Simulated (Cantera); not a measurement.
A Cantera script and what it prints.

```python
import numpy as np
import cantera as ct

gas_names = """
    Fe H H2 H2S N NH NH2 NH3 N2 N2H2 N2H4 S SH SN S2 S8
""".split()
cond_names = """
    Fe(a) Fe(c) Fe(d) Fe(L) FeS(a) FeS(b) FeS(c) FeS(L) FeS2(s) S(cr1) S(cr2) S(L)
""".split()


# ... load() reads the species with a 1 bar reference pressure and builds the phases ...
atoms = {
    'FeS': {'Fe': 1, 'S': 1},
    'H2': {'H': 2},
    'N2': {'N': 2},
}
top_T = {'FeS2(s)': 1010}  # K; cautious upper limits of use, not melting points


# ... equilibrate(T, P, feed) seeds the gas with the atoms and calls Mixture.equilibrate('TP', solver="gibbs", rtol=1e-10, max_steps=50000) ...
results = []
P = 101325  # Pa
for T in [750, 900, 1050, 1200, 1350, 1500, 1650, 1800, 1950, 2100]:
    for m in [31, 46, 70, 110, 160, 240, 370, 550, 830, 1300, 1900, 2900]:
        feed = {'FeS': 1, 'H2': m, 'N2': 10}  # mol
        mix = equilibrate(T, P, feed)
        results.append((T, P, feed, dict(zip(mix.species_names, mix.species_moles))))

for T, P, feed, n in results:
    print(f"{T:7g} {feed['H2']:10.4g}  " + (" + ".join(c for c in cond_names if n.get(c, 0) > 1e-12) or "gas only"))
```

Output:

```
    750         31  Fe(a) + FeS(c)
    750         46  Fe(a) + FeS(c)
    750         70  Fe(a) + FeS(c)
    750        110  Fe(a) + FeS(c)
    750        160  Fe(a) + FeS(c)
    750        240  Fe(a) + FeS(c)
    750        370  Fe(a) + FeS(c)
    750        550  Fe(a) + FeS(c)
    750        830  Fe(a) + FeS(c)
    750       1300  Fe(a) + FeS(c)
    750       1900  Fe(a) + FeS(c)
    750       2900  Fe(a) + FeS(c)
    900         31  Fe(a) + FeS(c)
    900         46  Fe(a) + FeS(c)
    900         70  Fe(a) + FeS(c)
    900        110  Fe(a) + FeS(c)
    900        160  Fe(a) + FeS(c)
    900        240  Fe(a) + FeS(c)
    900        370  Fe(a) + FeS(c)
    900        550  Fe(a) + FeS(c)
    900        830  Fe(a) + FeS(c)
    900       1300  Fe(a) + FeS(c)
    900       1900  Fe(a) + FeS(c)
    900       2900  Fe(a)
   1050         31  Fe(a) + FeS(c)
   1050         46  Fe(a) + FeS(c)
   1050         70  Fe(a) + FeS(c)
   1050        110  Fe(a) + FeS(c)
   1050        160  Fe(a) + FeS(c)
   1050        240  Fe(a) + FeS(c)
   1050        370  Fe(a) + FeS(c)
   1050        550  Fe(a) + FeS(c)
   1050        830  Fe(a)
   1050       1300  Fe(a)
   1050       1900  Fe(a)
   1050       2900  Fe(a)
   1200         31  Fe(c) + FeS(c)
   1200         46  Fe(c) + FeS(c)
   1200         70  Fe(c) + FeS(c)
   1200        110  Fe(c) + FeS(c)
   1200        160  Fe(c) + FeS(c)
   1200        240  Fe(c)
   1200        370  Fe(c)
   1200        550  Fe(c)
   1200        830  Fe(c)
   1200       1300  Fe(c)
   1200       1900  Fe(c)
   1200       2900  Fe(c)
   1350         31  Fe(c) + FeS(c)
   1350         46  Fe(c) + FeS(c)
   1350         70  Fe(c) + FeS(c)
   1350        110  Fe(c) + FeS(c)
   1350        160  Fe(c)
   1350        240  Fe(c)
   1350        370  Fe(c)
   1350        550  Fe(c)
   1350        830  Fe(c)
   1350       1300  Fe(c)
   1350       1900  Fe(c)
   1350       2900  Fe(c)
   1500         31  Fe(c) + FeS(L)
   1500         46  Fe(c) + FeS(L)
   1500         70  Fe(c)
   1500        110  Fe(c)
   1500        160  Fe(c)
   1500        240  Fe(c)
   1500        370  Fe(c)
   1500        550  Fe(c)
   1500        830  Fe(c)
   1500       1300  Fe(c)
   1500       1900  Fe(c)
   1500       2900  Fe(c)
   1650         31  Fe(c) + FeS(L)
   1650         46  Fe(c) + FeS(L)
   1650         70  Fe(c)
   1650        110  Fe(c)
   1650        160  Fe(c)
   1650        240  Fe(c)
   1650        370  Fe(c)
   1650        550  Fe(c)
   1650        830  Fe(c)
   1650       1300  Fe(c)
   1650       1900  Fe(c)
   1650       2900  Fe(c)
   1800         31  Fe(d) + FeS(L)
   1800         46  Fe(d)
   1800         70  Fe(d)
   1800        110  Fe(d)
   1800        160  Fe(d)
   1800        240  Fe(d)
   1800        370  Fe(d)
   1800        550  Fe(d)
   1800        830  Fe(d)
   1800       1300  Fe(d)
   1800       1900  Fe(d)
   1800       2900  Fe(d)
   1950         31  Fe(L)
   1950         46  Fe(L)
   1950         70  Fe(L)
   1950        110  Fe(L)
   1950        160  Fe(L)
   1950        240  Fe(L)
   1950        370  Fe(L)
   1950        550  Fe(L)
   1950        830  Fe(L)
   1950       1300  Fe(L)
   1950       1900  Fe(L)
   1950       2900  Fe(L)
   2100         31  Fe(L)
   2100         46  Fe(L)
   2100         70  Fe(L)
   2100        110  Fe(L)
   2100        160  Fe(L)
   2100        240  Fe(L)
   2100        370  Fe(L)
   2100        550  Fe(L)
   2100        830  Fe(L)
   2100       1300  gas only
   2100       1900  gas only
   2100       2900  gas only
```

Cantera equilibrium calculation (NASA polynomials, part measured and part estimated; ideal gas, pure solids and liquids). Metal and sulfide melt together well below either melting point, which pure phases cannot show. Mutual solubility and eutectic melting of coexisting phases are not modelled. FeS: taken at fixed stoichiometry.
